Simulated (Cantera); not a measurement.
A perfectly stirred reactor is fed with C2H4 : O2 : N2 = 0.014 : 0.0027 : 1 (molar parts), at 4.54 atm; it is held at 1175 K, and followed from long to short residence time.

Detailed kinetics in Cantera: GRI-Mech 3.0 (53 species, 325 reactions). GRI-Mech 3.0 was tuned for natural gas; its chemistry of ethylene as a main component is partial and can be far from experiment. GRI-Mech 3.0 stops at C3 and has no aromatics, soot or wall deposition, so with more carbon than oxygen in the feed, carbon stays in small species such as C2H2 where larger ones or solid carbon would form.

x: mole fraction; the columns are a selection and need not sum to one.

```tsv
τ (s)	x C2H4	x O2	x CH4	x NO	x N2O
2.1	0.00489	[?]	0.00241	1.97e-11	1.01e-9
0.87	0.00544	[?]	0.00224	3.13e-11	1.42e-9
0.36	0.00618	[?]	0.00201	5.01e-11	1.77e-9
0.15	0.00712	[?]	0.00173	8.10e-11	1.98e-9
0.059	0.00824	[?]	0.00137	1.37e-10	2.02e-9
0.024	0.00929	[?]	0.00102	2.21e-10	1.91e-9
0.0099	0.0102	[?]	0.000723	3.28e-10	1.70e-9
0.0040	0.0111	[?]	0.000478	4.09e-10	1.39e-9
```

**Question.** Some entries are withheld; supply them.

**Answer.** 
- 2.1, x O2: 3.43e-5
- 0.87, x O2: 5.43e-5
- 0.36, x O2: 8.60e-5
- 0.15, x O2: 0.000136
- 0.059, x O2: 0.000222
- 0.024, x O2: 0.000359
- 0.0099, x O2: 0.000576
- 0.0040, x O2: 0.000910
